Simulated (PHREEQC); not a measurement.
PHREEQC input (ion-association model, wateq4f.dat):

```
SOLUTION 1
  temp 35
  units mol/kgw
  pH 7 charge
  S(6) 0.06775
  Zn 0.00065
  Mn(2) 0.0021
END
```

Output (species under 1e-12 mol/kgw left out):

```
Initial solution 1.

-----------------------------Solution composition------------------------------

	Elements           Molality       Moles

	Mn(2)             2.100e-03   2.100e-03
	S(6)              6.775e-02   6.775e-02
	Zn                6.500e-04   6.500e-04

----------------------------Description of solution----------------------------

                                       pH  =   1.196      Charge balance
                                       pe  =   4.000
                        Activity of water  =   0.998
                 Ionic strength (mol/kgw)  =   9.716e-02
                       Mass of water (kg)  =   1.000e+00
                 Total alkalinity (eq/kg)  =  -1.300e-01
                       Temperature (°C)  =  35.00
                  Electrical balance (eq)  =   1.195e-15
 Percent error, 100*(Cat-|An|)/(Cat+|An|)  =   0.00
                               Iterations  =   9
                                  Total H  = 1.111424e+02
                                  Total O  = 5.577722e+01

----------------------------Distribution of species----------------------------

                                               Log       Log       Log    mole V
   Species          Molality    Activity  Molality  Activity     Gamma  cm³/mol

   H+              7.733e-02   6.373e-02    -1.112    -1.196    -0.084      0.00
   H2O             5.551e+01   9.975e-01     1.744    -0.001     0.000     18.12
Mn(2)         2.100e-03
   Mn+2            1.461e-03   5.814e-04    -2.835    -3.236    -0.400     (0)
   MnSO4           6.387e-04   6.532e-04    -3.195    -3.185     0.010     (0)
S(6)          6.775e-02
   HSO4-           5.267e-02   4.083e-02    -1.278    -1.389    -0.111     (0)
   SO4-2           1.418e-02   5.253e-03    -1.848    -2.280    -0.431     (0)
   MnSO4           6.387e-04   6.532e-04    -3.195    -3.185     0.010     (0)
   ZnSO4           2.133e-04   2.181e-04    -3.671    -3.661     0.010     (0)
   Zn(SO4)2-2      2.343e-05   8.645e-06    -4.630    -5.063    -0.433     (0)
Zn            6.500e-04
   Zn+2            4.133e-04   1.644e-04    -3.384    -3.784    -0.400     (0)
   ZnSO4           2.133e-04   2.181e-04    -3.671    -3.661     0.010     (0)
   Zn(SO4)2-2      2.343e-05   8.645e-06    -4.630    -5.063    -0.433     (0)
   ZnOH+           7.543e-12   5.879e-12   -11.122   -11.231    -0.108     (0)

------------------------------Saturation indices-------------------------------

  Phase               SI** log IAP   log K(308 K,   1 atm)

  Bianchite        -4.30     -6.07   -1.77  ZnSO4:6H2O
  Birnessite      -34.06      9.55   43.60  MnO2
  Goslarite        -4.19     -6.07   -1.88  ZnSO4:7H2O
  H2(g)           -10.39    -13.58   -3.19  H2
  H2O(g)           -1.26     -0.00    1.26  H2O
  Hausmannite     -50.78      7.85   58.64  Mn3O4
  Manganite       -20.99      4.35   25.34  MnOOH
  MnSO4            -7.82     -5.52    2.30  MnSO4
  Nsutite         -33.02      9.55   42.56  MnO2
  O2(g)           -59.14    -62.09   -2.96  O2
  Pyrochroite     -16.05     -0.85   15.20  Mn(OH)2
  Pyrolusite      -30.29      9.55   39.83  MnO2
  Zincite(c)      -12.01     -1.39   10.62  ZnO
  Zincosite        -8.62     -6.06    2.55  ZnSO4
  Zn(OH)2-a       -13.84     -1.39   12.45  Zn(OH)2
  Zn(OH)2-b       -13.14     -1.39   11.75  Zn(OH)2
  Zn(OH)2-c       -13.59     -1.39   12.20  Zn(OH)2
  Zn(OH)2-e       -12.89     -1.39   11.50  Zn(OH)2
  Zn(OH)2-g       -13.10     -1.39   11.71  Zn(OH)2
  Zn2(OH)2SO4     -14.96     -7.46    7.50  Zn2(OH)2SO4
  Zn3O(SO4)2      -31.07    -13.52   17.55  ZnO:2ZnSO4
  Zn4(OH)6SO4     -38.65    -10.25   28.40  Zn4(OH)6SO4
  ZnMetal         -36.67    -11.78   24.88  Zn
  ZnO(a)          -12.70     -1.39   11.31  ZnO
  ZnSO4:H2O        -5.24     -6.06   -0.82  ZnSO4:H2O

**For a gas, SI = log10(fugacity). Fugacity = pressure * phi / 1 atm.
  For ideal gases, phi = 1.
```

No solid was allowed to form. Species that the database lacks are ignored. Rows of some solids may be left out of the saturation table. The pe isn't typed and stays at its default of 4, so the indices of metals, sulfur and redox gases mean little. Solids whose constants lack an enthalpy keep their 25 °C log K in the table.
